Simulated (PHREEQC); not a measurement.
Model water analysis in mg/kgw, 20 °C, pH 7.03, pe 11.4:

```tsv
constituent	mg/kgw
Na	37.8
K	2.02
Ca	85
Mg	15.4
Cl	68.6
S(6) as SO4	192
Alkalinity as HCO3	84
Ba	0.48
```

Valence states are taken as typed.

The numbers come from PHREEQC with the ion-association model, phreeqc.dat.

Precipitation was switched off in this run.

Question: Order these S species by the share of S that they hold, largest first: SO4-2, CaSO4, MgSO4, NaSO4-.

Answer: SO4-2 (84 %), CaSO4 (12 %), MgSO4 (4.1 %), NaSO4- (0.44 %)

Question: Order these Ca species by the share of Ca that they hold, largest first: Ca+2, CaSO4, CaHCO3+.

Answer: Ca+2 (88 %), CaSO4 (11 %), CaHCO3+ (0.92 %)

The pH is 7.03 and the ionic strength 0.0107 mol/kgw. Saturation is exceeded, for instance for Barite; the values hold only as long as no solid forms.
